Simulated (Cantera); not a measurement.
Source: NASA polynomial tables (part measured, part estimated), evaluated in Cantera. Values are per mole of reaction as written; species without (g) are pure solids or liquids, kept so even where they would boil at 1 bar.

a) C + O2(g) → CO2(g)
b) 2 Hg + O2(g) → 2 HgO
c) Nb + O2(g) → NbO2(g)
d) 1.5 Fe + O2(g) → 0.5 Fe3O4
e) 4 Al + O2(g) → 2 Al2O(g)

Question: Order these by ΔG° at 473 K, most negative first.

Answer: d (-479 kJ), a (-395 kJ), e (-378 kJ), c (-214 kJ), b (-79 kJ)
